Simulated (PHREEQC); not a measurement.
NH3 is added in steps, without added water, to 1 kg of water holding 0.025 mol/kgw NH4HF2, 0.015 mol/kgw (NH4)2SiF6, 0.00018 mol/kgw HBF4 and 4.3e-05 mol/kgw HCl, at 25 °C. Oxygen is held at 0.21 atm. CO2 from the air is kept out. Nothing may precipitate in this run.

Base run: PHREEQC, ion-association model, wateq4f.dat. Each further column changes one thing. The table gives H4SiO4 (mol/kgw).

```json
[
 {"NH3 added (mol)": "0", "base": "3.24e-10", "metal-ligand complexes left out": "3.24e-10", "all activity coefficients set to 1": "5.02e-10", "Davies equation for every ion": "3.08e-10", "Debye-Hückel limiting law": "2.78e-10"},
 {"NH3 added (mol)": "0.031", "base": "0.00142", "metal-ligand complexes left out": "0.00142", "all activity coefficients set to 1": "0.00143", "Davies equation for every ion": "0.00141", "Debye-Hückel limiting law": "0.00141"},
 {"NH3 added (mol)": "0.06975", "base": "0.0110", "metal-ligand complexes left out": "0.0110", "all activity coefficients set to 1": "0.0110", "Davies equation for every ion": "0.0110", "Debye-Hückel limiting law": "0.0110"},
 {"NH3 added (mol)": "0.1008", "base": "0.0143", "metal-ligand complexes left out": "0.0143", "all activity coefficients set to 1": "0.0145", "Davies equation for every ion": "0.0143", "Debye-Hückel limiting law": "0.0143"},
 {"NH3 added (mol)": "0.1395", "base": "0.0128", "metal-ligand complexes left out": "0.0128", "all activity coefficients set to 1": "0.0134", "Davies equation for every ion": "0.0129", "Debye-Hückel limiting law": "0.0126"},
 {"NH3 added (mol)": "0.1705", "base": "0.0118", "metal-ligand complexes left out": "0.0118", "all activity coefficients set to 1": "0.0126", "Davies equation for every ion": "0.0119", "Debye-Hückel limiting law": "0.0116"},
 {"NH3 added (mol)": "0.2092", "base": "0.0108", "metal-ligand complexes left out": "0.0108", "all activity coefficients set to 1": "0.0117", "Davies equation for every ion": "0.0109", "Debye-Hückel limiting law": "0.0105"},
 {"NH3 added (mol)": "0.2402", "base": "0.0101", "metal-ligand complexes left out": "0.0101", "all activity coefficients set to 1": "0.0111", "Davies equation for every ion": "0.0102", "Debye-Hückel limiting law": "0.00973"},
 {"NH3 added (mol)": "0.279", "base": "0.00934", "metal-ligand complexes left out": "0.00934", "all activity coefficients set to 1": "0.0104", "Davies equation for every ion": "0.00943", "Debye-Hückel limiting law": "0.00894"},
 {"NH3 added (mol)": "0.31", "base": "0.00881", "metal-ligand complexes left out": "0.00881", "all activity coefficients set to 1": "0.00994", "Davies equation for every ion": "0.00890", "Debye-Hückel limiting law": "0.00840"}
]
```

In at least one series the solution becomes supersaturated in solids that the run did not let form, among them SiO2(a). SiF6-2 is the database's only silicon fluoride. Real BF4- forms and hydrolyses slowly; the run takes it at equilibrium.
